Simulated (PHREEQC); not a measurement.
Dissolve 0.0076 mol Na2HAsO4, 0.27 mol NH4Br and 3.9e-05 mol NH4HSO4 per kg of water at 25 °C. It is in equilibrium with CO2 at log p = -1 (atm). Otherwise closed; pH follows from the charge balance.

Equilibrium calculation in PHREEQC: ion-association model, wateq4f.dat.

Precipitation was switched off in this run.

Question: Order these C species by the share of C that they hold, largest first: CO2, NaHCO3, HCO3-.

Answer: HCO3- (61 %), CO2 (39 %), NaHCO3 (0.26 %)

The pH is 6.38 and the ionic strength 0.287 mol/kgw.
